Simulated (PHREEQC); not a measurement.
PHREEQC input (ion-association model, wateq4f.dat):

```
SOLUTION 1
  temp 25
  units mol/kgw
  pH 7 charge
  Br 0.0042
  S(6) 0.0033
  Cu(2) 0.0033
END
```

Output (species under 1e-12 mol/kgw left out):

```
Initial solution 1.

-----------------------------Solution composition------------------------------

	Elements           Molality       Moles

	Br                4.200e-03   4.200e-03
	Cu(2)             3.300e-03   3.300e-03
	S(6)              3.300e-03   3.300e-03

----------------------------Description of solution----------------------------

                                       pH  =   2.479      Charge balance
                                       pe  =   4.000
                        Activity of water  =   1.000
                 Ionic strength (mol/kgw)  =   1.432e-02
                       Mass of water (kg)  =   1.000e+00
                 Total alkalinity (eq/kg)  =  -4.200e-03
                       Temperature (°C)  =  25.00
                  Electrical balance (eq)  =   2.998e-11
 Percent error, 100*(Cat-|An|)/(Cat+|An|)  =   0.00
                               Iterations  =   9
                                  Total H  = 1.110166e+02
                                  Total O  = 5.551942e+01

----------------------------Distribution of species----------------------------

                                               Log       Log       Log    mole V
   Species          Molality    Activity  Molality  Activity     Gamma  cm³/mol

   H+              3.684e-03   3.321e-03    -2.434    -2.479    -0.045      0.00
   OH-             3.410e-12   3.014e-12   -11.467   -11.521    -0.054     (0)
   H2O             5.551e+01   9.998e-01     1.744    -0.000     0.000     18.07
Br            4.200e-03
   Br-             4.200e-03   3.723e-03    -2.377    -2.429    -0.052     (0)
Cu(2)         3.300e-03
   Cu+2            2.789e-03   1.770e-03    -2.555    -2.752    -0.198     (0)
   CuSO4           5.110e-04   5.127e-04    -3.292    -3.290     0.001     (0)
   CuOH+           6.016e-09   5.328e-09    -8.221    -8.273    -0.053     (0)
   Cu2(OH)2+2      2.011e-11   1.242e-11   -10.696   -10.906    -0.209     (0)
   Cu(OH)2         3.341e-12   3.352e-12   -11.476   -11.475     0.001     (0)
S(6)          3.300e-03
   SO4-2           2.273e-03   1.419e-03    -2.643    -2.848    -0.205     (0)
   HSO4-           5.162e-04   4.581e-04    -3.287    -3.339    -0.052     (0)
   CuSO4           5.110e-04   5.127e-04    -3.292    -3.290     0.001     (0)

------------------------------Saturation indices-------------------------------

  Phase               SI** log IAP   log K(298 K,   1 atm)

  Antlerite        -9.48     -1.19    8.29  Cu3(OH)4SO4
  Brochantite     -14.32      1.02   15.34  Cu4(OH)6SO4
  Chalcanthite     -2.96     -5.60   -2.64  CuSO4:5H2O
  Cu(OH)2          -6.43      2.21    8.64  Cu(OH)2
  CuOCuSO4        -14.92     -3.39   11.53  CuO:CuSO4
  CuSO4            -8.61     -5.60    3.01  CuSO4
  H2(g)           -12.96    -16.11   -3.15  H2
  H2O(g)           -1.51     -0.00    1.51  H2O
  Langite         -15.77      1.02   16.79  Cu4(OH)6SO4:H2O
  O2(g)           -57.27    -60.17   -2.89  O2
  Tenorite         -5.41      2.21    7.62  CuO

**For a gas, SI = log10(fugacity). Fugacity = pressure * phi / 1 atm.
  For ideal gases, phi = 1.
```

Precipitation was switched off in this run. Rows of some solids may be left out of the saturation table. The pe isn't typed and stays at its default of 4, so the indices of metals, sulfur and redox gases mean little.
